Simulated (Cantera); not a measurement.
A perfectly stirred reactor is fed with C2H6 : O2 : N2 : H2 = 1 : 3.18 : 12 : 0.1 (molar parts), at 101000 Pa; it is adiabatic with a 675 K inlet, and is followed from long to short residence time, starting on the burning branch (τ in s: 0.12, 0.048, 0.018, 0.0069, 0.0026, 0.001, 0.00038, 0.00015, 5.5e-05, 2.1e-05).

Model: GRI-Mech 3.0 (53 species, 325 reactions), integrated in Cantera.

One state of this run: T (K) = 2252; x C2H6 = 8.46e-6; x O2 = 0.0108; x CO2 = 0.0658; x C2H4 = 7.03e-6; x CH2CO = 3.56e-6; x CH2 = 3.35e-6. x: mole fraction; the columns are a selection and need not sum to one.

### Question
Which value of τ (s) does it belong to?
A) 2.1e-5
B) 0.12
C) 5.5e-5
D) 0.0010

### Answer
D, 0.0010
